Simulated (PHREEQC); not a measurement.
Part of a PHREEQC output (ion-association model, phreeqc.dat) (species under 1e-09 mol/kgw left out):

```
Initial solution 1.

-----------------------------Solution composition------------------------------

	Elements           Molality       Moles

	C(4)              2.500e-02   2.500e-02
	K                 6.600e-02   6.600e-02

----------------------------Description of solution----------------------------

                                       pH  =  11.130      Charge balance
                                       pe  =   4.000
    Specific Conductance (µS/cm,  60°C)  = 17678
                        Density (g/cm³)  =   0.98699
                               Volume (L)  =   1.01761
                        Activity of water  =   0.998
                 Ionic strength (mol/kgw)  =   8.982e-02
                       Mass of water (kg)  =   1.000e+00
                 Total alkalinity (eq/kg)  =   6.600e-02
                       Total CO2 (mol/kg)  =   2.500e-02
                       Temperature (°C)  =  60.00
                  Electrical balance (eq)  =  -1.155e-15
 Percent error, 100*(Cat-|An|)/(Cat+|An|)  =  -0.00
                               Iterations  =   9
                                  Total H  = 1.110308e+02
                                  Total O  = 5.559840e+01

----------------------------Distribution of species----------------------------

                                               Log       Log       Log    mole V
   Species          Molality    Activity  Molality  Activity     Gamma  cm³/mol

   OH-             1.718e-02   1.300e-02    -1.765    -1.886    -0.121     -3.50
   H2O             5.551e+01   9.982e-01     1.744    -0.001     0.000     18.32
C(4)          2.500e-02
   CO3-2           2.382e-02   8.960e-03    -1.623    -2.048    -0.425     -4.87
   HCO3-           1.181e-03   9.249e-04    -2.928    -3.034    -0.106     26.28
   CO2             1.313e-08   1.340e-08    -7.882    -7.873     0.009     36.19
K             6.600e-02
   K+              6.600e-02   5.009e-02    -1.180    -1.300    -0.120     10.00

------------------------------Saturation indices-------------------------------

  Phase               SI** log IAP   log K(333 K,   1 atm)

  CO2(g)           -6.09     -7.87   -1.78  CO2
  H2(g)           -30.41    -33.55   -3.14  H2
  H2O(g)           -0.71     -0.00    0.71  H2O
  O2(g)           -12.12    -15.18   -3.06  O2

**For a gas, SI = log10(fugacity). Fugacity = pressure * phi / 1 atm.
  For ideal gases, phi = 1.
```

Question: What share of the C does its main species hold, and what mean charge does dissolved C carry?

Answer: CO3-2 holds 95 % of the C; over all its species the charge per C is -1.95.

No solid was allowed to form. Species that the database lacks are ignored. Away from 25 °C the constants follow the database's enthalpies or fits; those with neither stay at their 25 °C values. Rows of some solids may be left out of the saturation table. The pe isn't typed and stays at its default of 4, so the indices of metals, sulfur and redox gases mean little. Solids whose constants lack an enthalpy keep their 25 °C log K in the table.
